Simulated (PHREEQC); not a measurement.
PHREEQC input (ion-association model, wateq4f.dat):

```
SOLUTION 1
  temp 25
  units mol/kgw
  pH 7 charge
  Cl 0.3
  S(6) 0.0354
  Li 0.062
  Mn(2) 0.0044
END
```

Output (species under 1e-12 mol/kgw left out):

```
Initial solution 1.

-----------------------------Solution composition------------------------------

	Elements           Molality       Moles

	Cl                3.000e-01   3.000e-01
	Li                6.200e-02   6.200e-02
	Mn(2)             4.400e-03   4.400e-03
	S(6)              3.540e-02   3.540e-02

----------------------------Description of solution----------------------------

                                       pH  =   0.679      Charge balance
                                       pe  =   4.000
                        Activity of water  =   0.989
                 Ionic strength (mol/kgw)  =   3.460e-01
                       Mass of water (kg)  =   1.000e+00
                 Total alkalinity (eq/kg)  =  -3.000e-01
                       Temperature (°C)  =  25.00
                  Electrical balance (eq)  =  -1.188e-11
 Percent error, 100*(Cat-|An|)/(Cat+|An|)  =  -0.00
                               Iterations  =   8
                                  Total H  = 1.113124e+02
                                  Total O  = 5.564782e+01

----------------------------Distribution of species----------------------------

                                               Log       Log       Log    mole V
   Species          Molality    Activity  Molality  Activity     Gamma  cm³/mol

   H+              2.694e-01   2.094e-01    -0.570    -0.679    -0.110      0.00
   H2O             5.551e+01   9.886e-01     1.744    -0.005     0.000     18.07
Cl            3.000e-01
   Cl-             2.988e-01   2.003e-01    -0.525    -0.698    -0.174     (0)
   MnCl+           1.021e-03   7.185e-04    -2.991    -3.144    -0.153     (0)
   MnCl2           5.801e-05   6.282e-05    -4.237    -4.202     0.035     (0)
   MnCl3-          4.924e-06   3.465e-06    -5.308    -5.460    -0.153     (0)
Li            6.200e-02
   Li+             6.171e-02   4.482e-02    -1.210    -1.349    -0.139     (0)
   LiSO4-          2.887e-04   2.032e-04    -3.540    -3.692    -0.153     (0)
Mn(2)         4.400e-03
   Mn+2            3.166e-03   8.806e-04    -2.500    -3.055    -0.556     (0)
   MnCl+           1.021e-03   7.185e-04    -2.991    -3.144    -0.153     (0)
   MnSO4           1.502e-04   1.626e-04    -3.823    -3.789     0.035     (0)
   MnCl2           5.801e-05   6.282e-05    -4.237    -4.202     0.035     (0)
   MnCl3-          4.924e-06   3.465e-06    -5.308    -5.460    -0.153     (0)
S(6)          3.540e-02
   HSO4-           3.059e-02   2.114e-02    -1.514    -1.675    -0.160     (0)
   SO4-2           4.372e-03   1.039e-03    -2.359    -2.984    -0.624     (0)
   LiSO4-          2.887e-04   2.032e-04    -3.540    -3.692    -0.153     (0)
   MnSO4           1.502e-04   1.626e-04    -3.823    -3.789     0.035     (0)

------------------------------Saturation indices-------------------------------

  Phase               SI** log IAP   log K(298 K,   1 atm)

  Birnessite      -35.95      7.65   43.60  MnO2
  H2(g)            -9.36    -12.51   -3.15  H2
  H2O(g)           -1.51     -0.00    1.51  H2O
  Hausmannite     -56.78      4.25   61.03  Mn3O4
  Manganite       -22.37      2.97   25.34  MnOOH
  MnCl2:4H2O       -7.18     -4.47    2.71  MnCl2:4H2O
  MnSO4            -8.71     -6.04    2.67  MnSO4
  Nsutite         -34.91      7.65   42.56  MnO2
  O2(g)           -64.48    -67.37   -2.89  O2
  Pyrochroite     -16.91     -1.71   15.20  Mn(OH)2
  Pyrolusite      -33.73      7.65   41.38  MnO2

**For a gas, SI = log10(fugacity). Fugacity = pressure * phi / 1 atm.
  For ideal gases, phi = 1.
```

No solid was allowed to form. Rows of some solids may be left out of the saturation table. The pe isn't typed and stays at its default of 4, so the indices of metals, sulfur and redox gases mean little.
